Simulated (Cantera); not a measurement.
Source: NASA polynomial tables (part measured, part estimated), evaluated in Cantera. Values are per mole of reaction as written; species without (g) are pure solids or liquids, kept so even where they would boil at 1 bar.

Between 375 and 600 K, where is each reaction favourable under standard conditions?
- P4O10 = 2 P2(g) + 10 O(g)


- P4O10 = 2 P2(g) + 10 O(g): ΔG° is 5107 kJ at 375 K and 4695 kJ at 600 K; it stays positive (K < 1). ΔH° is 5790 kJ and ΔS° 1826 J/K at 600 K.
